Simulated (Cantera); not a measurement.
Predominance diagram of Mg at 1125 K against the partial pressures of O2 and Br2 (log10, bar). Source: NASA polynomial tables (part measured, part estimated), evaluated in Cantera. Candidates: Mg(l), MgBr2(l), MgO(s). Only these pure phases compete in this equilibrium. Not in the tables: oxide halides.

```
log p(Br2) \ log p(O2)
        columns: -23, -21.4, -19.8, -18.2, -16.6, -15, -13.4, -11.8, -10.2, -8.6, -7, -5.4, -3.8, -2.2, -0.6, 1
      0  A A A A A A A A A A B B B B B B
   -0.9  A A A A A A A A B B B B B B B B
   -1.9  A A A A A A A B B B B B B B B B
   -2.8  A A A A A A B B B B B B B B B B
   -3.7  A A A A A B B B B B B B B B B B
   -4.6  A A A A B B B B B B B B B B B B
   -5.6  A A A B B B B B B B B B B B B B
   -6.5  A B B B B B B B B B B B B B B B
   -7.4  B B B B B B B B B B B B B B B B
   -8.4  B B B B B B B B B B B B B B B B
   -9.3  B B B B B B B B B B B B B B B B
  -10.2  B B B B B B B B B B B B B B B B
  -11.1  B B B B B B B B B B B B B B B B
  -12.1  B B B B B B B B B B B B B B B B
    -13  B B B B B B B B B B B B B B B B
```

A: MgBr2(l); B: MgO(s).
